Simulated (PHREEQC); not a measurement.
PHREEQC input (ion-association model, wateq4f.dat):

```
SOLUTION 1
  temp 25
  units mmol/kgw
  pH 7 charge
  N(5) 2.8
  S(6) 24
  Cu(2) 24
  Cl 3.6
  K 3.6
END
```

Output (species under 1e-08 mol/kgw left out):

```
Initial solution 1.

-----------------------------Solution composition------------------------------

	Elements           Molality       Moles

	Cl                3.600e-03   3.600e-03
	Cu(2)             2.400e-02   2.400e-02
	K                 3.600e-03   3.600e-03
	N(5)              2.800e-03   2.800e-03
	S(6)              2.400e-02   2.400e-02

----------------------------Description of solution----------------------------

                                       pH  =   2.837      Charge balance
                                       pe  =   4.000
                        Activity of water  =   0.999
                 Ionic strength (mol/kgw)  =   6.589e-02
                       Mass of water (kg)  =   1.000e+00
                 Total alkalinity (eq/kg)  =  -2.800e-03
                       Temperature (°C)  =  25.00
                  Electrical balance (eq)  =   2.429e-17
 Percent error, 100*(Cat-|An|)/(Cat+|An|)  =   0.00
                               Iterations  =   9
                                  Total H  = 1.110152e+02
                                  Total O  = 5.561062e+01

----------------------------Distribution of species----------------------------

                                               Log       Log       Log    mole V
   Species          Molality    Activity  Molality  Activity     Gamma  cm³/mol

   H+              1.728e-03   1.456e-03    -2.762    -2.837    -0.074      0.00
   H2O             5.551e+01   9.991e-01     1.744    -0.000     0.000     18.07
Cl            3.600e-03
   Cl-             3.534e-03   2.807e-03    -2.452    -2.552    -0.100     (0)
   CuCl+           6.564e-05   5.240e-05    -4.183    -4.281    -0.098     (0)
   CuCl2           7.779e-08   7.898e-08    -7.109    -7.103     0.007     (0)
Cu(2)         2.400e-02
   Cu+2            1.545e-02   6.936e-03    -1.811    -2.159    -0.348     (0)
   CuSO4           8.487e-03   8.617e-03    -2.071    -2.065     0.007     (0)
   CuCl+           6.564e-05   5.240e-05    -4.183    -4.281    -0.098     (0)
   CuCl2           7.779e-08   7.898e-08    -7.109    -7.103     0.007     (0)
   CuOH+           5.963e-08   4.759e-08    -7.225    -7.322    -0.098     (0)
K             3.600e-03
   K+              3.456e-03   2.744e-03    -2.461    -2.562    -0.100     (0)
   KSO4-           1.443e-04   1.173e-04    -3.841    -3.931    -0.090     (0)
N(5)          2.800e-03
   NO3-            2.800e-03   2.201e-03    -2.553    -2.657    -0.104     (0)
S(6)          2.400e-02
   SO4-2           1.430e-02   6.085e-03    -1.845    -2.216    -0.371     (0)
   CuSO4           8.487e-03   8.617e-03    -2.071    -2.065     0.007     (0)
   HSO4-           1.072e-03   8.614e-04    -2.970    -3.065    -0.095     (0)
   KSO4-           1.443e-04   1.173e-04    -3.841    -3.931    -0.090     (0)

------------------------------Saturation indices-------------------------------

  Phase               SI** log IAP   log K(298 K,   1 atm)

  Antlerite        -5.64      2.65    8.29  Cu3(OH)4SO4
  Atacamite        -5.70      1.64    7.34  Cu2(OH)3Cl
  Brochantite      -9.17      6.17   15.34  Cu4(OH)6SO4
  Chalcanthite     -1.74     -4.38   -2.64  CuSO4:5H2O
  Cu(OH)2          -5.13      3.51    8.64  Cu(OH)2
  Cu2(OH)3NO3      -7.71      1.53    9.24  Cu2(OH)3NO3
  CuOCuSO4        -12.39     -0.86   11.53  CuO:CuSO4
  CuSO4            -7.38     -4.37    3.01  CuSO4
  H2(g)           -13.67    -16.82   -3.15  H2
  H2O(g)           -1.51     -0.00    1.51  H2O
  Langite         -10.62      6.17   16.79  Cu4(OH)6SO4:H2O
  Melanothallite  -10.99     -7.26    3.73  CuCl2
  O2(g)           -55.84    -58.73   -2.89  O2
  Tenorite         -4.11      3.51    7.62  CuO

**For a gas, SI = log10(fugacity). Fugacity = pressure * phi / 1 atm.
  For ideal gases, phi = 1.
```

This is a speciation only: nothing precipitates in the calculation. Rows of some solids may be left out of the saturation table. The pe isn't typed and stays at its default of 4, so the indices of metals, sulfur and redox gases mean little.
